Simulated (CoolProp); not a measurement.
A simple Rankine cycle with acetone: condensing at 314.15 K, boiler at 1.2 MPa, turbine inlet 427.5 K, turbine efficiency 0.9, pump efficiency 0.6, no recuperator. Each further row changes one setting.

Values from CoolProp's reference Helmholtz-energy equation of state, Lemmon 2006. It is a short technical equation, of lower accuracy than the large ones.

| case | thermal efficiency (%) | net work (kJ/kg) | heat in (kJ/kg) | turbine exit temperature (K) | volume ratio over the turbine |
|---|---|---|---|---|---|
| as stated | 19.2 | 122 | 637 | 314.1 | 18.7 |
| turbine inlet 447.5 K | 19.6 | 133 | 682 | 335.2 | 18.2 |
| condensing temperature 306.15 K | 20.5 | 134 | 654 | 306.1 | 25.0 |
| boiler pressure 0.84 MPa | 17.6 | 116 | 658 | 330.8 | 12.6 |
| turbine efficiency 0.8 | 17.0 | 108 | 637 | 321.6 | 19.3 |

The expansion ends wet for: as stated; condensing temperature 306.15 K.
